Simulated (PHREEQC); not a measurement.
Part of a PHREEQC output (ion-association model, wateq4f.dat) (species under 1e-09 mol/kgw left out):

```
Initial solution 1.

-----------------------------Solution composition------------------------------

	Elements           Molality       Moles

	Br                2.680e-06   2.680e-06
	Ca                1.610e-03   1.610e-03
	Cl                8.793e-04   8.793e-04  Charge balance
	Cu(2)             6.142e-06   6.142e-06
	K                 1.108e-04   1.108e-04
	Mg                4.528e-04   4.528e-04
	Mn(2)             1.913e-06   1.913e-06
	N(5)              7.747e-06   7.747e-06
	Na                1.210e-03   1.210e-03
	Pb                9.612e-06   9.612e-06
	S(6)              5.740e-03   5.740e-03
	Sr                5.025e-05   5.025e-05

----------------------------Description of solution----------------------------

                                       pH  =   2.400
                                       pe  =  11.300
                        Activity of water  =   1.000
                 Ionic strength (mol/kgw)  =   1.321e-02
                       Mass of water (kg)  =   1.000e+00
                 Total alkalinity (eq/kg)  =  -6.786e-03
                       Temperature (°C)  =  70.00
                  Electrical balance (eq)  =  -5.321e-16
 Percent error, 100*(Cat-|An|)/(Cat+|An|)  =  -0.00
                               Iterations  =   8
                                  Total H  = 1.110192e+02
                                  Total O  = 5.552920e+01

----------------------------Distribution of species----------------------------

                                               Log       Log       Log    mole V
   Species          Molality    Activity  Molality  Activity     Gamma  cm³/mol

   H+              4.442e-03   3.981e-03    -2.352    -2.400    -0.048      0.00
   H2O             5.551e+01   9.998e-01     1.744    -0.000     0.000     18.43
Br            2.680e-06
   Br-             2.679e-06   2.359e-06    -5.572    -5.627    -0.055     (0)
   PbBr+           1.050e-09   9.246e-10    -8.979    -9.034    -0.055     (0)
Ca            1.610e-03
   Ca+2            1.222e-03   7.487e-04    -2.913    -3.126    -0.213     (0)
   CaSO4           3.674e-04   3.685e-04    -3.435    -3.434     0.001     (0)
   CaHSO4+         2.095e-05   1.844e-05    -4.679    -4.734    -0.055     (0)
Cl            8.793e-04
   Cl-             8.789e-04   7.720e-04    -3.056    -3.112    -0.056     (0)
   PbCl+           3.239e-07   2.852e-07    -6.490    -6.545    -0.055     (0)
   CuCl+           4.712e-08   4.147e-08    -7.327    -7.382    -0.056     (0)
   MnCl+           3.014e-09   2.663e-09    -8.521    -8.575    -0.054     (0)
Cu(2)         6.142e-06
   Cu+2            4.752e-06   2.942e-06    -5.323    -5.531    -0.208     (0)
   CuSO4           1.343e-06   1.347e-06    -5.872    -5.871     0.001     (0)
   CuCl+           4.712e-08   4.147e-08    -7.327    -7.382    -0.056     (0)
K             1.108e-04
   K+              1.083e-04   9.510e-05    -3.966    -4.022    -0.056     (0)
   KSO4-           2.557e-06   2.263e-06    -5.592    -5.645    -0.053     (0)
Mg            4.528e-04
   Mg+2            2.700e-04   1.669e-04    -3.569    -3.778    -0.209     (0)
   MgSO4           1.828e-04   1.834e-04    -3.738    -3.737     0.001     (0)
Mn(2)         1.913e-06
   Mn+2            1.368e-06   8.468e-07    -5.864    -6.072    -0.208     (0)
   MnSO4           5.419e-07   5.435e-07    -6.266    -6.265     0.001     (0)
   MnCl+           3.014e-09   2.663e-09    -8.521    -8.575    -0.054     (0)
N(5)          7.747e-06
   NO3-            7.746e-06   6.786e-06    -5.111    -5.168    -0.057     (0)
Na            1.210e-03
   Na+             1.197e-03   1.056e-03    -2.922    -2.976    -0.055     (0)
   NaSO4-          1.312e-05   1.161e-05    -4.882    -4.935    -0.053     (0)
Pb            9.612e-06
   Pb+2            5.858e-06   3.519e-06    -5.232    -5.454    -0.221     (0)
   PbSO4           3.378e-06   3.388e-06    -5.471    -5.470     0.001     (0)
   PbCl+           3.239e-07   2.852e-07    -6.490    -6.545    -0.055     (0)
   Pb(SO4)2-2      5.067e-08   3.044e-08    -7.295    -7.517    -0.221     (0)
   PbBr+           1.050e-09   9.246e-10    -8.979    -9.034    -0.055     (0)
S(6)          5.740e-03
   SO4-2           2.812e-03   1.712e-03    -2.551    -2.766    -0.216     (0)
   HSO4-           2.323e-03   2.049e-03    -2.634    -2.689    -0.055     (0)
   CaSO4           3.674e-04   3.685e-04    -3.435    -3.434     0.001     (0)
   MgSO4           1.828e-04   1.834e-04    -3.738    -3.737     0.001     (0)
   CaHSO4+         2.095e-05   1.844e-05    -4.679    -4.734    -0.055     (0)
   NaSO4-          1.312e-05   1.161e-05    -4.882    -4.935    -0.053     (0)
   SrSO4           1.230e-05   1.233e-05    -4.910    -4.909     0.001     (0)
   PbSO4           3.378e-06   3.388e-06    -5.471    -5.470     0.001     (0)
   KSO4-           2.557e-06   2.263e-06    -5.592    -5.645    -0.053     (0)
   CuSO4           1.343e-06   1.347e-06    -5.872    -5.871     0.001     (0)
   MnSO4           5.419e-07   5.435e-07    -6.266    -6.265     0.001     (0)
   Pb(SO4)2-2      5.067e-08   3.044e-08    -7.295    -7.517    -0.221     (0)
Sr            5.025e-05
   Sr+2            3.796e-05   2.332e-05    -4.421    -4.632    -0.212     (0)
   SrSO4           1.230e-05   1.233e-05    -4.910    -4.909     0.001     (0)

------------------------------Saturation indices-------------------------------

  Phase               SI** log IAP   log K(343 K,   1 atm)

  Anglesite        -0.64     -8.22   -7.58  PbSO4
  Antlerite       -18.05     -9.76    8.29  Cu3(OH)4SO4
  Atacamite       -12.52     -6.98    5.54  Cu2(OH)3Cl
  Birnessite      -17.47     26.13   43.60  MnO2
  Brochantite     -25.83    -10.49   15.34  Cu4(OH)6SO4
  Brucite         -13.21      1.02   14.24  Mg(OH)2
  Celestite        -0.54     -7.40   -6.86  SrSO4
  Chalcanthite     -5.80     -8.30   -2.50  CuSO4:5H2O
  Cotunnite        -7.45    -11.68   -4.23  PbCl2
  Cu(OH)2          -7.91     -0.73    7.17  Cu(OH)2
  Cu2(OH)3NO3     -16.60     -9.03    7.57  Cu2(OH)3NO3
  CuOCuSO4        -17.14     -9.03    8.11  CuO:CuSO4
  CuSO4            -9.56     -8.30    1.27  CuSO4
  Epsomite         -4.68     -6.54   -1.87  MgSO4:7H2O
  Gypsum           -1.20     -5.89   -4.69  CaSO4:2H2O
  H2(g)           -27.40    -30.72   -3.32  H2
  H2O(g)           -0.50     -0.00    0.50  H2O
  Halite           -7.76     -6.09    1.67  NaCl
  Hausmannite     -27.77     23.58   51.36  Mn3O4
  Langite         -23.48    -10.49   12.98  Cu4(OH)6SO4:H2O
  Larnakite        -7.97     -8.87   -0.90  PbO:PbSO4
  Litharge        -11.80     -0.65   11.15  PbO
  Manganite       -12.91     12.43   25.34  MnOOH
  Massicot        -11.95     -0.65   11.30  PbO
  Melanothallite  -14.30    -11.76    2.55  CuCl2
  Minium          -38.37     25.44   63.81  Pb3O4
  Mirabilite       -9.43     -8.72    0.71  Na2SO4:10H2O
  MnCl2:4H2O      -16.68    -12.30    4.38  MnCl2:4H2O
  MnSO4           -10.02     -8.84    1.18  MnSO4
  Nsutite         -16.44     26.13   42.56  MnO2
  O2(g)           -15.23    -18.32   -3.09  O2
  Pb(OH)2          -7.46     -0.65    6.81  Pb(OH)2
  Pb2O(OH)2       -27.51     -1.31   26.20  PbO:Pb(OH)2
  Pb2O3           -34.95     26.09   61.04  Pb2O3
  Pb3O2SO4        -17.93     -9.53    8.41  PbSO4:2PbO
  Pb4(OH)6SO4     -31.28    -10.18   21.10  Pb4(OH)6SO4
  Pb4O3SO4        -28.91    -10.18   18.73  PbSO4:3PbO
  PbMetal         -32.36    -28.05    4.31  Pb
  PbO:0.3H2O      -13.63     -0.65   12.98  PbO:0.33H2O
  Plattnerite     -15.76     26.75   42.50  PbO2
  Portlandite     -18.15      1.67   19.82  Ca(OH)2
  Pyrochroite     -16.47     -1.27   15.20  Mn(OH)2
  Pyrolusite       -8.99     26.13   35.12  MnO2
  Tenorite         -6.89     -0.73    6.16  CuO
  Thenardite       -8.49     -8.72   -0.23  Na2SO4

**For a gas, SI = log10(fugacity). Fugacity = pressure * phi / 1 atm.
  For ideal gases, phi = 1.
```

What share of the Ca does its main species hold, and what mean charge does dissolved Ca carry?

Ca+2 holds 76 % of the Ca; over all its species the charge per Ca is 1.53.

Precipitation was switched off in this run. At this temperature some constants are extrapolated from 25 °C, and those without enthalpy data are left unchanged. Rows of some solids may be left out of the saturation table. Solids whose constants lack an enthalpy keep their 25 °C log K in the table.
